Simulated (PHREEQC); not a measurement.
Metal-bearing waste water (model solution)

Consider water at 94 °C with 0.12 mol/kgw FeCl3, 0.0049 mol/kgw H3AsO4 and 0.00096 mol/kgw NaF. Closed to the air; pH follows from the charge balance.

Computed with PHREEQC (ion-association model, wateq4f.dat).

Task: Give the saturation index SI = log(IAP/K) of Halite (NaCl), Goethite (FeOOH), Hematite (Fe2O3), before anything precipitates. Which could form?

Result: Halite -5.67; Goethite +4.40; Hematite +11.07. Supersaturated: Goethite, Hematite. (pH 1.58.)

The database's scorodite may be far more soluble than the real mineral, and it has no iron arsenate complexes; the constant wasn't checked at its source. Away from 25 °C the constants follow the database's enthalpies or fits; those with neither stay at their 25 °C values. Fluoro complexes past AlF4- and FeF3 are missing from the database.

A positive SI says that a solid can form, not how fast.
